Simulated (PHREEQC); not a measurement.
0.32 g of hydrous ferric oxide (600 m²/g; 0.2 weak and 0.005 strong sites per Fe, Dzombak-Morel constants, diffuse double layer) in 1 kg of water with 0.001 mol/kgw of an inert sodium salt and 0.00072 mol H3BO3 and 0.00027 mol CaCl2, at 25 °C; the pH is set by adding NaOH or the inert anion's acid. Oxygen is held at 0.21 atm. CO2 from the air is kept out. Precipitation was switched off in this run.

Base run: PHREEQC, ion-association model, wateq4f.dat. Each further column changes one thing. The table gives Ca sorbed (%).

```json
[
 {"pH": "4", "base": "0.0", "no electrostatic term (-no_edl)": "0.1", "background salt from 0.001 to 0.0001 mol/kgw": "0.0", "oxide from 0.32 to 1.6 g/kgw": "0.0", "0.00016 mol/kgw NaAsO2 added": "0.0"},
 {"pH": "5", "base": "0.0", "no electrostatic term (-no_edl)": "0.6", "background salt from 0.001 to 0.0001 mol/kgw": "0.0", "oxide from 0.32 to 1.6 g/kgw": "0.0", "0.00016 mol/kgw NaAsO2 added": "0.0"},
 {"pH": "6", "base": "0.0", "no electrostatic term (-no_edl)": "3.3", "background salt from 0.001 to 0.0001 mol/kgw": "0.0", "oxide from 0.32 to 1.6 g/kgw": "0.1", "0.00016 mol/kgw NaAsO2 added": "0.0"},
 {"pH": "7", "base": "0.7", "no electrostatic term (-no_edl)": "?", "background salt from 0.001 to 0.0001 mol/kgw": "0.7", "oxide from 0.32 to 1.6 g/kgw": "?", "0.00016 mol/kgw NaAsO2 added": "0.7"},
 {"pH": "8", "base": "9.2", "no electrostatic term (-no_edl)": "?", "background salt from 0.001 to 0.0001 mol/kgw": "?", "oxide from 0.32 to 1.6 g/kgw": "?", "0.00016 mol/kgw NaAsO2 added": "8.2"},
 {"pH": "9", "base": "54.8", "no electrostatic term (-no_edl)": "?", "background salt from 0.001 to 0.0001 mol/kgw": "55.5", "oxide from 0.32 to 1.6 g/kgw": "?", "0.00016 mol/kgw NaAsO2 added": "45.7"},
 {"pH": "10", "base": "94.7", "no electrostatic term (-no_edl)": "37.8", "background salt from 0.001 to 0.0001 mol/kgw": "95.0", "oxide from 0.32 to 1.6 g/kgw": "99.9", "0.00016 mol/kgw NaAsO2 added": "87.4"},
 {"pH": "11", "base": "99.9", "no electrostatic term (-no_edl)": "36.5", "background salt from 0.001 to 0.0001 mol/kgw": "99.9", "oxide from 0.32 to 1.6 g/kgw": "100.0", "0.00016 mol/kgw NaAsO2 added": "99.8"},
 {"pH": "12", "base": "100.0", "no electrostatic term (-no_edl)": "30.2", "background salt from 0.001 to 0.0001 mol/kgw": "100.0", "oxide from 0.32 to 1.6 g/kgw": "100.0", "0.00016 mol/kgw NaAsO2 added": "100.0"}
]
```

### Question
Some entries are withheld; supply them.

### Answer

- 7, no electrostatic term (-no_edl): 6.0
- 7, oxide from 0.32 to 1.6 g/kgw: 3.5
- 8, no electrostatic term (-no_edl): 11.8
- 8, background salt from 0.001 to 0.0001 mol/kgw: 9.4
- 8, oxide from 0.32 to 1.6 g/kgw: 39.0
- 9, no electrostatic term (-no_edl): 29.9
- 9, oxide from 0.32 to 1.6 g/kgw: 95.5
